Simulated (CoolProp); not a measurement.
A single-stage vapour-compression cycle with R1123: evaporating at 217.15 K (dew point), condensing at 251.15 K (bubble point), superheat 8 K, subcooling 0 K, compressor efficiency 0.65, no pressure losses. Each further row changes one setting.

Values from CoolProp's reference Helmholtz-energy equation of state, Akasaka 2020.

| case | cooling COP | pressure ratio | discharge temperature (K) | refrigerating effect (kJ/kg) | volumetric capacity (kJ/m³) |
|---|---|---|---|---|---|
| as stated | 3.53 | 4.07 | 296.3 | 182 | 1090 |
| evaporating temperature 222.15 K | 4.33 | ___ | 289.6 | 185 | ___ |
| condensing temperature 246.15 K | 4.25 | ___ | 287.1 | 189 | 1140 |
| subcooling 5 K | ___ | 4.07 | 296.3 | 189 | 1140 |
| superheat 18 K | ___ | 4.07 | 307.4 | 190 | 1080 |
| compressor efficiency 0.55 | ___ | 4.07 | 306.7 | 182 | 1090 |

**Question.** Fill in the missing entries.

**Answer.** 
- evaporating temperature 222.15 K, pressure ratio: 3.21
- evaporating temperature 222.15 K, volumetric capacity (kJ/m³): 1390
- condensing temperature 246.15 K, pressure ratio: 3.40
- subcooling 5 K, cooling COP: 3.67
- superheat 18 K, cooling COP: 3.51
- compressor efficiency 0.55, cooling COP: 2.99
